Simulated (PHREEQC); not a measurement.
Part of a PHREEQC output (ion-association model, wateq4f.dat) (species under 1e-09 mol/kgw left out):

```
Initial solution 1.

-----------------------------Solution composition------------------------------

	Elements           Molality       Moles

	F                 5.400e-03   5.400e-03
	S(6)              2.800e-01   2.800e-01
	Si                3.500e-04   3.500e-04

----------------------------Description of solution----------------------------

                                       pH  =   0.623      Charge balance
                                       pe  =   4.000
                        Activity of water  =   0.990
                 Ionic strength (mol/kgw)  =   3.344e-01
                       Mass of water (kg)  =   1.000e+00
                 Total alkalinity (eq/kg)  =  -5.654e-01
                       Temperature (°C)  =  32.00
                  Electrical balance (eq)  =  -2.744e-16
 Percent error, 100*(Cat-|An|)/(Cat+|An|)  =  -0.00
                               Iterations  =  17
                                  Total H  = 1.115790e+02
                                  Total O  = 5.662752e+01

----------------------------Distribution of species----------------------------

                                               Log       Log       Log    mole V
   Species          Molality    Activity  Molality  Activity     Gamma  cm³/mol

   H+              3.072e-01   2.385e-01    -0.513    -0.623    -0.110      0.00
   H2O             5.551e+01   9.899e-01     1.744    -0.004     0.000     18.11
F             5.400e-03
   HF              5.116e-03   5.526e-03    -2.291    -2.258     0.033     (0)
   H2F2            5.706e-05   6.163e-05    -4.244    -4.210     0.033     (0)
   SiF6-2          2.465e-05   6.031e-06    -4.608    -5.220    -0.612     (0)
   F-              2.054e-05   1.360e-05    -4.687    -4.867    -0.179     (0)
   HF2-            4.570e-07   3.026e-07    -6.340    -6.519    -0.179     (0)
S(6)          2.800e-01
   HSO4-           2.529e-01   1.746e-01    -0.597    -0.758    -0.161     (0)
   SO4-2           2.714e-02   6.438e-03    -1.566    -2.191    -0.625     (0)
Si            3.500e-04
   H4SiO4          3.253e-04   3.514e-04    -3.488    -3.454     0.033     (0)
   SiF6-2          2.465e-05   6.031e-06    -4.608    -5.220    -0.612     (0)

------------------------------Saturation indices-------------------------------

  Phase               SI** log IAP   log K(305 K,   1 atm)

  Chalcedony        0.03     -3.45   -3.47  SiO2
  Cristobalite      0.05     -3.45   -3.49  SiO2
  H2(g)            -9.25    -12.42   -3.18  H2
  H2O(g)           -1.34     -0.00    1.33  H2O
  O2(g)           -62.39    -65.33   -2.94  O2
  Quartz            0.43     -3.45   -3.88  SiO2
  Silicagel        -0.50     -3.45   -2.94  SiO2
  SiO2(a)          -0.79     -3.45   -2.66  SiO2

**For a gas, SI = log10(fugacity). Fugacity = pressure * phi / 1 atm.
  For ideal gases, phi = 1.
```

Question: What share of the F does its main species hold, and what mean charge does dissolved F carry?

Answer: HF holds 95 % of the F; over all its species the charge per F is -0.01.

No solid was allowed to form. The solution is supersaturated, for example in Quartz (slow to form), so a real one may precipitate; this is no full list. SiF6-2 is the database's only silicon fluoride. Rows of some solids may be left out of the saturation table. The pe isn't typed and stays at its default of 4, so the indices of metals, sulfur and redox gases mean little. Solids whose constants lack an enthalpy keep their 25 °C log K in the table.
